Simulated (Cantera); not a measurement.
Cantera with NASA thermochemical tables; ideal gases at 1 bar, condensed phases pure. Values are per mole of reaction as written; species without (g) are pure solids or liquids, kept so even where they would boil at 1 bar.

NO₂(g) + 4 Li ⇌ 2 Li₂O + N(g)

```tsv
T (K)	ΔH° (kJ)	ΔS° (J/K)	ΔG° (kJ)	log10 K	condensed phases
1698	-739.9	-130.3	-518.7	15.96	Li(l), Li₂O(s)
1748	-737.9	-129.1	-512.2	15.31	Li(l), Li₂O(s)
1798	[?]	[?]	[?]	[?]	Li(l), Li₂O(s)
1848	[?]	[?]	[?]	[?]	Li(l), Li₂O(l)
1898	-614.6	-62.2	-496.6	13.67	Li(l), Li₂O(l)
1948	-612.6	-61.1	-493.5	13.23	Li(l), Li₂O(l)
1998	-610.6	-60.1	-490.5	12.82	Li(l), Li₂O(l)
2048	[?]	[?]	[?]	[?]	Li(l), Li₂O(l)
```

Task: What belongs in the gaps?

Result: 
- 1798, ΔH° (kJ): -735.8
- 1798, ΔS° (J/K): -127.9
- 1798, ΔG° (kJ): -505.8
- 1798, log10 K: 14.69
- 1848, ΔH° (kJ): -616.6
- 1848, ΔS° (J/K): -63.3
- 1848, ΔG° (kJ): -499.7
- 1848, log10 K: 14.12
- 2048, ΔH° (kJ): -608.7
- 2048, ΔS° (J/K): -59.2
- 2048, ΔG° (kJ): -487.5
- 2048, log10 K: 12.43
